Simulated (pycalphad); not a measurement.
CALPHAD calculation (pycalphad, COST 507 light-alloy database (1999)), 1 atm. These are 1990s assessments: newer ones move some temperatures and phases. Diffusion is slow at the low end, where real alloys seldom reach equilibrium.

Molar enthalpy of Si-20.53V (wt.%) in equilibrium (SER reference):

```
T (K)  H (kJ/mol)             phases
-----  ----------  -----------------
2850       102.11             LIQUID
2730        98.54             LIQUID
2610        94.97             LIQUID
2490        91.41             LIQUID
2370        87.84             LIQUID
2250        84.27             LIQUID
2130        80.71             LIQUID
2010        77.18             LIQUID
1890        73.69             LIQUID
1850        72.54             LIQUID
1770        62.25      LIQUID + SI2V
1650        20.58  DIAMOND_A4 + SI2V
1610        19.39  DIAMOND_A4 + SI2V
1530        17.05  DIAMOND_A4 + SI2V
1410        13.58  DIAMOND_A4 + SI2V
1290        10.17  DIAMOND_A4 + SI2V
1170         6.84  DIAMOND_A4 + SI2V
1050         3.57  DIAMOND_A4 + SI2V
930          0.37  DIAMOND_A4 + SI2V
810         -2.76  DIAMOND_A4 + SI2V
690         -5.81  DIAMOND_A4 + SI2V
570         -8.77  DIAMOND_A4 + SI2V
```

Cooling from 1850 K to 1650 K, across the freezing range, releases 52.0 kJ/mol, or 1680 J/g. The slope is 29 J/(mol K) in the liquid and 30 J/(mol K) just below the solidus, where it includes any heat of precipitation. Liquidus 1825 K, solidus 1675 K. Changes were sought between steps of 40 K, so a narrower field can be missed.

Database names, with the compositions (at.%) that they take in these runs: SI2V: Si 67 V 33. DIAMOND_A4 is diamond (Si).
